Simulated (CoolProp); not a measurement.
A single-stage vapour-compression cycle with the fluid: evaporating at 300.15 K (dew point), condensing at 325.15 K (bubble point), superheat 2 K, subcooling 5 K, compressor efficiency 0.6, no pressure losses. The same conditions are run with several fluids, on thermodynamics alone (safety and materials aside).

Values from CoolProp's reference Helmholtz-energy equation of state of each fluid (isopentane: Lemmon 2006; R245fa: Akasaka 2015; vinyl chloride: Thol 2022; n-perfluorohexane: Gao 2022; benzene: Thol 2012; R21: Platzer 1990). The equations of Platzer and Polt are older, rougher fits.

```
fluid              cooling COP  pressure ratio  discharge temperature (K)  refrigerating effect (kJ/kg)  volumetric capacity (kJ/m³)
-----------------  -----------  --------------  -------------------------  ----------------------------  ---------------------------
isopentane                6.74            2.21                      330.2                           300                          [?]
R245fa                    6.69            2.29                        [?]                           165                         1490
vinyl chloride             [?]            1.96                      353.8                           291                          [?]
n-perfluorohexane         6.43            2.65                      325.1                          72.9                          323
benzene                   6.93             [?]                      352.3                           399                          174
R21                       6.80            2.15                      354.7                           209                          [?]
```

**Question.** What belongs in the gaps?

**Answer.** 
- isopentane, volumetric capacity (kJ/m³): 887
- R245fa, discharge temperature (K): 333.2
- vinyl chloride, cooling COP: 6.72
- vinyl chloride, volumetric capacity (kJ/m³): 3290
- benzene, pressure ratio: 2.81
- R21, volumetric capacity (kJ/m³): 1770

The compression ends wet for: n-perfluorohexane.
